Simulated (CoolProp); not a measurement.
The fluid at 315.07 K and 0.16 MPa is throttled through a valve to 0.0376 MPa with no heat exchange. The same conditions are run with several fluids, on thermodynamics alone (safety and materials aside).

The numbers come from the reference Helmholtz-energy equation of state of each fluid (R1336mzz(E): Akasaka 2023; CF3OCH3 (HFE-143m): Akasaka 2012; CH2F2 (R32): Tillner-Roth 1997; R1234yf: Lemmon 2022; CHF3 (R23): Penoncello 2003) in CoolProp.

```tsv
fluid	temperature change (K)	final density (kg/m³)
R1336mzz(E)	-2.7	…
CF3OCH3 (HFE-143m)	-2.5	…
CH2F2 (R32)	…	…
R1234yf	…	1.66
CHF3 (R23)	-1.3	…
```

Question: Complete the blanks.

Answer: 
- R1336mzz(E), final density (kg/m³): 2.40
- CF3OCH3 (HFE-143m), final density (kg/m³): 1.46
- CH2F2 (R32), temperature change (K): -2.6
- CH2F2 (R32), final density (kg/m³): 0.756
- R1234yf, temperature change (K): -1.9
- CHF3 (R23), final density (kg/m³): 1.01
